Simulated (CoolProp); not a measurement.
The fluid at 298.15 K and 0.77 MPa flows at 0.16 m/s in a round tube of 100 mm bore and 15 µm roughness, fully developed (64/Re and Nu = 3.66 if laminar; Colebrook and Gnielinski if turbulent). The same conditions are run with several fluids, on thermodynamics alone (safety and materials aside).

Computed with CoolProp (reference Helmholtz-energy equation of state of each fluid (propane: Lemmon 2009; CHF3 (R23): Penoncello 2003; sulfur hexafluoride: Guder 2009; ethane: Bücker 2006; CH2F2 (R32): Tillner-Roth 1997)).

Task: Rank propane, CHF3 (R23), sulfur hexafluoride, ethane, CH2F2 (R32) by Reynolds number, highest first.

Result: sulfur hexafluoride (51900), propane (31000), CHF3 (R23) (24700), CH2F2 (R32) (21400), ethane (16700)

| fluid | Darcy friction factor | pressure drop (Pa/m) | heat-transfer coefficient (W/(m² K)) | mass flow (kg/h) |
|---|---|---|---|---|
| propane | 0.0237 | 0.0483 | 15.1 | 71.9 |
| CHF3 (R23) | 0.0249 | 0.0739 | 9.69 | 105 |
| sulfur hexafluoride | 0.0213 | 0.136 | 16.1 | 226 |
| ethane | 0.0274 | 0.0348 | 10.5 | 44.9 |
| CH2F2 (R32) | 0.0258 | 0.0593 | 9.34 | 81.3 |

Transport values come from each fluid's own correlations; those of CH2F2 (R32) are estimates that may be off by 10 % or more.
